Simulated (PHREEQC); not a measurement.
Part of a PHREEQC output (ion-association model, phreeqc.dat) (species under 1e-09 mol/kgw left out):

```
Initial solution 1.

-----------------------------Solution composition------------------------------

	Elements           Molality       Moles

	Cl                9.900e-01   9.900e-01
	Fe(2)             4.200e-02   4.200e-02
	Na                1.100e-01   1.100e-01
	S(6)              4.280e-02   4.280e-02
	Zn                4.400e-01   4.400e-01

----------------------------Description of solution----------------------------

                                       pH  =   2.989      Charge balance
                                       pe  =   4.000
    Specific Conductance (µS/cm,   6°C)  = 35064
                        Density (g/cm³)  =   1.06381
                               Volume (L)  =   1.00850
                        Activity of water  =   0.975
                 Ionic strength (mol/kgw)  =   1.302e+00
                       Mass of water (kg)  =   1.000e+00
                 Total alkalinity (eq/kg)  =  -1.600e-03
                       Temperature (°C)  =   6.30
                  Electrical balance (eq)  =  -4.818e-11
 Percent error, 100*(Cat-|An|)/(Cat+|An|)  =  -0.00
                               Iterations  =   8
                                  Total H  = 1.110140e+02
                                  Total O  = 5.567742e+01

----------------------------Distribution of species----------------------------

                                               Log       Log       Log    mole V
   Species          Molality    Activity  Molality  Activity     Gamma  cm³/mol

   H+              1.384e-03   1.026e-03    -2.859    -2.989    -0.130      0.00
   H2O             5.551e+01   9.754e-01     1.744    -0.011     0.000     18.02
Cl            9.900e-01
   Cl-             8.336e-01   5.041e-01    -0.079    -0.297    -0.218     18.04
   ZnCl+           5.136e-02   3.043e-02    -1.289    -1.517    -0.227    -41.99
   ZnCl3-          1.256e-02   7.441e-03    -1.901    -2.128    -0.227      5.15
   ZnCl2           1.099e-02   1.483e-02    -1.959    -1.829     0.130    151.79
   ZnCl4-2         9.917e-03   1.605e-03    -2.004    -2.794    -0.791    148.02
   FeCl+           5.675e-03   4.825e-03    -2.246    -2.317    -0.071     (0)
   ZnOHCl          6.359e-07   8.581e-07    -6.197    -6.066     0.130     (0)
Fe(2)         4.200e-02
   Fe+2            3.474e-02   6.933e-03    -1.459    -2.159    -0.700    -21.75
   FeCl+           5.675e-03   4.825e-03    -2.246    -2.317    -0.071     (0)
   FeSO4           1.571e-03   2.120e-03    -2.804    -2.674     0.130     45.63
   FeHSO4+         1.666e-05   1.416e-05    -4.778    -4.849    -0.071     (0)
Na            1.100e-01
   Na+             1.086e-01   8.280e-02    -0.964    -1.082    -0.118     -1.19
   NaSO4-          1.396e-03   9.056e-04    -2.855    -3.043    -0.188     23.88
S(6)          4.280e-02
   ZnSO4           1.995e-02   2.692e-02    -1.700    -1.570     0.130     25.79
   SO4-2           1.725e-02   2.477e-03    -1.763    -2.606    -0.843     14.22
   FeSO4           1.571e-03   2.120e-03    -2.804    -2.674     0.130     45.63
   NaSO4-          1.396e-03   9.056e-04    -2.855    -3.043    -0.188     23.88
   Zn(SO4)2-2      1.210e-03   6.318e-04    -2.917    -3.199    -0.282    -15.60
   HSO4-           1.999e-04   1.699e-04    -3.699    -3.770    -0.071     39.27
   FeHSO4+         1.666e-05   1.416e-05    -4.778    -4.849    -0.071     (0)
Zn            4.400e-01
   Zn+2            3.340e-01   5.406e-02    -0.476    -1.267    -0.791    -22.83
   ZnCl+           5.136e-02   3.043e-02    -1.289    -1.517    -0.227    -41.99
   ZnSO4           1.995e-02   2.692e-02    -1.700    -1.570     0.130     25.79
   ZnCl3-          1.256e-02   7.441e-03    -1.901    -2.128    -0.227      5.15
   ZnCl2           1.099e-02   1.483e-02    -1.959    -1.829     0.130    151.79
   ZnCl4-2         9.917e-03   1.605e-03    -2.004    -2.794    -0.791    148.02
   Zn(SO4)2-2      1.210e-03   6.318e-04    -2.917    -3.199    -0.282    -15.60
   ZnOHCl          6.359e-07   8.581e-07    -6.197    -6.066     0.130     (0)
   ZnOH+           1.460e-08   1.241e-08    -7.836    -7.906    -0.071     (0)

------------------------------Saturation indices-------------------------------

  Phase               SI** log IAP   log K(279 K,   1 atm)

  H2(g)           -14.00    -17.04   -3.04  H2
  H2O(g)           -2.03     -0.01    2.02  H2O
  Halite           -2.93     -1.38    1.55  NaCl
  Melanterite      -2.37     -4.84   -2.47  FeSO4:7H2O
  O2(g)           -62.03    -64.76   -2.73  O2
  Zn(OH)2(e)       -6.81      4.69   11.50  Zn(OH)2

**For a gas, SI = log10(fugacity). Fugacity = pressure * phi / 1 atm.
  For ideal gases, phi = 1.
```

Q: What share of the S does its main species hold, and what mean charge does dissolved S carry?

A: ZnSO4 holds 47 % of the S; over all its species the charge per S is -0.90.

Precipitation was switched off in this run. Ionic strength above about 0.7 mol/kgw puts this run outside the model's range. Complexes and solids missing from the database can't appear. Constants without temperature data keep their 25 °C values here. Rows of some solids may be left out of the saturation table. The pe isn't typed and stays at its default of 4, so the indices of metals, sulfur and redox gases mean little. The printed conductance leaves out ions that have no diffusion coefficient in the database. Solids whose constants lack an enthalpy keep their 25 °C log K in the table.
